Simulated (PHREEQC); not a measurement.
PHREEQC input (ion-association model, phreeqc.dat):

```
SOLUTION 1
  temp 82
  units mmol/kgw
  pH 7 charge
  N(-3) 37
  C(4) 0.12
  P 6.4
  K 19.2
END
```

Output (species under 1e-12 mol/kgw left out):

```
Initial solution 1.

-----------------------------Solution composition------------------------------

	Elements           Molality       Moles

	C(4)              1.200e-04   1.200e-04
	K                 1.920e-02   1.920e-02
	N(-3)             3.700e-02   3.700e-02
	P                 6.400e-03   6.400e-03

----------------------------Description of solution----------------------------

                                       pH  =  10.254      Charge balance
                                       pe  =   4.000
    Specific Conductance (µS/cm,  82°C)  = 7373
                        Density (g/cm³)  =   0.97156
                               Volume (L)  =   1.03144
                        Activity of water  =   0.999
                 Ionic strength (mol/kgw)  =   2.623e-02
                       Mass of water (kg)  =   1.000e+00
                 Total alkalinity (eq/kg)  =   4.980e-02
                       Total CO2 (mol/kg)  =   1.200e-04
                       Temperature (°C)  =  82.00
                  Electrical balance (eq)  =  -1.542e-15
 Percent error, 100*(Cat-|An|)/(Cat+|An|)  =  -0.00
                               Iterations  =  10
                                  Total H  = 1.111358e+02
                                  Total O  = 5.553822e+01

----------------------------Distribution of species----------------------------

                                               Log       Log       Log    mole V
   Species          Molality    Activity  Molality  Activity     Gamma  cm³/mol

   OH-             6.041e-03   5.048e-03    -2.219    -2.297    -0.078     -4.52
   H+              6.428e-11   5.570e-11   -10.192   -10.254    -0.062      0.00
   H2O             5.551e+01   9.988e-01     1.744    -0.001     0.000     18.56
C(4)          1.200e-04
   CO3-2           8.251e-05   4.263e-05    -4.083    -4.370    -0.287     -8.79
   HCO3-           3.748e-05   3.178e-05    -4.426    -4.498    -0.072     25.70
   CO2             3.902e-09   3.926e-09    -8.409    -8.406     0.003     37.54
K             1.920e-02
   K+              1.909e-02   1.597e-02    -1.719    -1.797    -0.078     10.12
   KHPO4-          1.120e-04   9.498e-05    -3.951    -4.022    -0.072     35.46
N(-3)         3.700e-02
   NH3             3.685e-02   3.707e-02    -1.434    -1.431     0.003     24.28
   NH4+            1.528e-04   1.266e-04    -3.816    -3.898    -0.082     18.01
P             6.400e-03
   HPO4-2          5.974e-03   3.051e-03    -2.224    -2.516    -0.292      3.32
   PO4-3           3.118e-04   6.425e-05    -3.506    -4.192    -0.686    -29.56
   KHPO4-          1.120e-04   9.498e-05    -3.951    -4.022    -0.072     35.46
   H2PO4-          2.469e-06   2.093e-06    -5.607    -5.679    -0.072     31.49

------------------------------Saturation indices-------------------------------

  Phase               SI** log IAP   log K(355 K,   1 atm)

  CO2(g)           -6.50     -8.41   -1.91  CO2
  H2(g)           -28.74    -31.87   -3.13  H2
  H2O(g)           -0.30     -0.00    0.30  H2O
  NH3(g)           -2.26     -1.43    0.83  NH3
  O2(g)           -10.10    -13.21   -3.11  O2

**For a gas, SI = log10(fugacity). Fugacity = pressure * phi / 1 atm.
  For ideal gases, phi = 1.
```

Precipitation was switched off in this run. Species that the database lacks are ignored. Away from 25 °C the constants follow the database's enthalpies or fits; those with neither stay at their 25 °C values. Rows of some solids may be left out of the saturation table. The pe isn't typed and stays at its default of 4, so the indices of metals, sulfur and redox gases mean little. Solids whose constants lack an enthalpy keep their 25 °C log K in the table.
